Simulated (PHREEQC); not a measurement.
Predominance of As at 25 °C: total As 2e-05 mol/kgw, in an inert sodium salt; pH is set by adding NaOH or an inert acid, and the ionic strength runs from 0.0011 to 0.14 mol/kgw over the map. No CO2 enters from the air. The second axis is pe, inside the stability field of water, with full redox equilibrium. The run lets Arsenolite, As_native precipitate or redissolve, and no other solid.  Each point names the form that holds most of the As.

The numbers come from PHREEQC with the ion-association model, wateq4f.dat.

Q: At pe = 1, how does the predominant form change with pH (grid from 1 to 13, step 1)?

A: As_native (solid) at pH 1; H3AsO3 (aq) at pH 2 to 6; H2AsO4- at pH 7; HAsO4-2 at pH 8 to 11; AsO4-3 at pH 12 to 13.

Q: At pe = 8, how does the predominant form change with pH (grid from 1 to 12, step 1)?

A: H3AsO3 (aq) at pH 1; H3AsO4 (aq) at pH 2; H2AsO4- at pH 3 to 7; HAsO4-2 at pH 8 to 11; AsO4-3 at pH 12.

Phases and species missing from the database can't appear, and slow reactions may keep a real system off this map.
